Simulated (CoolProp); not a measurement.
A simple Rankine cycle with acetone: condensing at 309.15 K, boiler at 0.846 MPa, turbine inlet 413.4 K, turbine efficiency 0.65, pump efficiency 0.6, no recuperator. Each further row changes one setting.

Values from CoolProp's reference Helmholtz-energy equation of state, Lemmon 2006. It is a short technical equation, of lower accuracy than the large ones.

```
case                             thermal efficiency (%)  net work (kJ/kg)  heat in (kJ/kg)  turbine exit temperature (K)  volume ratio over the turbine
-------------------------------  ----------------------  ----------------  ---------------  ----------------------------  -----------------------------
as stated                                          13.1              84.0              640                         331.5                           16.7
turbine inlet 433.4 K                              13.4              91.1       (withheld)                    (withheld)                           16.4
condensing temperature 301.15 K              (withheld)              92.8              657                         324.4                           22.7
boiler pressure 0.592 MPa                    (withheld)              78.1       (withheld)                         346.0                           11.4
turbine efficiency 0.55                      (withheld)              70.8              640                    (withheld)                     (withheld)
```

Complete the blanks.


- turbine inlet 433.4 K, heat in (kJ/kg): 681
- turbine inlet 433.4 K, turbine exit temperature (K): 354.8
- condensing temperature 301.15 K, thermal efficiency (%): 14.1
- boiler pressure 0.592 MPa, thermal efficiency (%): 11.9
- boiler pressure 0.592 MPa, heat in (kJ/kg): 655
- turbine efficiency 0.55, thermal efficiency (%): 11.1
- turbine efficiency 0.55, turbine exit temperature (K): 340.5
- turbine efficiency 0.55, volume ratio over the turbine: 17.2
